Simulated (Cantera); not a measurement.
Cantera run:

```python
import numpy as np
import cantera as ct

gas_names = """
    NO N
""".split()
cond_names = """
    CrN(s) Cr2O3(s) Cr2O3(L)
""".split()


# ... load() reads the species with a 1 bar reference pressure and builds the phases ...
species = {s.name: s for s in load("nasa_gas.yaml", gas_names) + load("nasa_condensed.yaml", cond_names)}
# Each term lists the table entries of one substance; the one whose range holds T is used.
reactions = {
    '2 CrN + 3 NO(g) = Cr2O3 + 5 N(g)':
        [(-2, ['CrN(s)']), (-3, ['NO']), (1, ['Cr2O3(s)', 'Cr2O3(L)']), (5, ['N'])],
}


def pick(names, T):
    return next(species[n] for n in names if species[n].thermo.min_temp <= T <= species[n].thermo.max_temp)


results = []
for label, terms in reactions.items():
    print(label)
    print("     T/K   dH/kJ  dS/(J/K)   dG/kJ   log10 K")
    for T in [698, 798, 898, 998, 1098]:
        used = [(nu, pick(names, T)) for nu, names in terms]
        dH = sum(nu * s.thermo.h(T) for nu, s in used) / 1e6
        dS = sum(nu * s.thermo.s(T) for nu, s in used) / 1e3
        dG = dH - T * dS / 1e3
        logK = -dG * 1e6 / (ct.gas_constant * T * np.log(10))
        results.append((label, T, dH, dS, dG, logK, [s.name for _, s in used]))
        print(f"{T:8g} {dH:8.1f} {dS:8.1f} {dG:8.1f} {logK:8.2f}")
```

Result:

```
2 CrN + 3 NO(g) = Cr2O3 + 5 N(g)
     T/K   dH/kJ  dS/(J/K)   dG/kJ   log10 K
     698   1201.0    165.3   1085.7   -81.24
     798   1203.8    169.0   1069.0   -69.97
     898   1206.4    172.0   1051.9   -61.19
     998   1208.7    174.5   1034.6   -54.15
    1098   1211.0    176.7   1017.0   -48.38
```

Source: NASA polynomial tables (part measured, part estimated), evaluated in Cantera. Condensed species are held in their standard states even where they would react or evaporate.
